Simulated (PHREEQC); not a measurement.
**Reverse-osmosis permeate: speciation**

Synthetic water in mg/kgw, 81 °C, pH 6.8, pe 12.6:

```
constituent               mg/kgw
-----------------------  -------
Na                          1.01
K                           3.69
Ca                          1.22
Mg                          1.13
Cl                          5.93
S(6) as SO4                 1.74
Alkalinity as HCO3          5.13
Ba                        0.0753
Si as SiO2                0.0634
O(0) (dissolved oxygen)  0.00669
```

Valence states are taken as typed.

The numbers come from PHREEQC with the ion-association model, phreeqc.dat.

Each row changes one thing in this solution. Precipitation was switched off in this run.

```tsv
case	HCO3- (mol/kgw)	CO2 (mol/kgw)	CaSO4 (mol/kgw)	MgOH+ (mol/kgw)	MgHCO3+ (mol/kgw)	CaHCO3+ (mol/kgw)	SI of Barite (BaSO4)	SI of Quartz (SiO2)
as made	8.22e-5	2.79e-5	1.10e-7	6.88e-8	6.60e-8	4.27e-8	-1.61	-2.69
pH from 6.8 to 7.8 at the same alkalinity	6.50e-5	2.21e-6	1.09e-7	6.79e-7	5.15e-8	3.37e-8	-1.61	-2.71
pH from 6.8 to 7.1 at the same alkalinity	8.02e-5	?	1.10e-7	1.37e-7	6.43e-8	4.17e-8	-1.61	-2.69
Na from 1.01 to 2.02 mg/kgw	8.22e-5	2.79e-5	1.09e-7	?	6.58e-8	4.26e-8	-1.61	-2.69
```

What belongs in the gaps?


- pH from 6.8 to 7.1 at the same alkalinity, CO2 (mol/kgw): 1.36e-5
- Na from 1.01 to 2.02 mg/kgw, MgOH+ (mol/kgw): 6.87e-8

Species that the database lacks are ignored. Constants without temperature data keep their 25 °C values here.
